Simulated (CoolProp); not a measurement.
A single-stage vapour-compression cycle with the fluid: evaporating at 256.15 K (dew point), condensing at 289.15 K (bubble point), superheat 5 K, subcooling 2 K, compressor efficiency 0.9, no pressure losses. The same conditions are run with several fluids, on thermodynamics alone (safety and materials aside).

Values from CoolProp's reference Helmholtz-energy equation of state of each fluid (carbonyl sulfide: Lemmon 2006; vinyl chloride: Thol 2022; isopentane: Lemmon 2006; CH2F2 (R32): Tillner-Roth 1997; R1224YDZ: Akasaka 2023; R142b: Lemmon 2006).

| fluid | cooling COP | pressure ratio | discharge temperature (K) | refrigerating effect (kJ/kg) | volumetric capacity (kJ/m³) |
|---|---|---|---|---|---|
| carbonyl sulfide | 6.11 | 2.69 | 327.7 | 249 | 2790 |
| vinyl chloride | 6.30 | 3.36 | 323.8 | 315 | 829 |
| isopentane | 6.32 | 4.22 | 294.9 | 316 | 166 |
| CH2F2 (R32) | 5.94 | 2.90 | 329.1 | 291 | 3520 |
| R1224YDZ | 6.28 | 4.30 | 297.7 | 154 | 263 |
| R142b | 6.29 | 3.49 | 303.4 | 193 | 670 |
